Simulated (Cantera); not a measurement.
A perfectly stirred reactor is fed with CH4 : CO2 : H2 : N2 = 1 : 0.41 : 0.24 : 0.0053 (molar parts), at 2.50 bar; it is held at 1398 K, and followed from long to short residence time.

Cantera simulation using GRI-Mech 3.0 (53 species, 325 reactions); the numbers are that mechanism's predictions, not measurements. GRI-Mech 3.0 stops at C3 and has no aromatics, soot or wall deposition, so with more carbon than oxygen in the feed, carbon stays in small species such as C2H2 where larger ones or solid carbon would form.

One state of this run: x CH4 = 0.594; x CO2 = 0.245; x H2 = 0.150; x CH2O = 2.40e-7; x CH3 = 3.77e-5. x: mole fraction; the columns are a selection and need not sum to one.

**Question.** Which value of τ (s) does it belong to?
A) 12
B) 0.055
C) 0.0038
D) 28

**Answer.** B, 0.055
